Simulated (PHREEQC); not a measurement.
# Acid mine or pickling water: speciation

Model water analysis in mg/kgw, 20 °C, pH 2.03: Na 1900; K 36.4; Ca 47.7; Mg 561; Cl 177; S(6) as SO4 7090; Ba 1.92.

Valence states are taken as typed.

Computed with PHREEQC (Pitzer model, pitzer.dat).

No solid was allowed to form.

Q: What ionic strength, density does the model give?

A: ionic strength 0.227 mol/kgw; density 1.007 g/cm³.

Q: In which forms is S present?

A: SO4-2 81 %, HSO4- 19 % of the S.

Saturation is exceeded, for instance for Barite; the values hold only as long as no solid forms. Species that the database lacks are ignored.
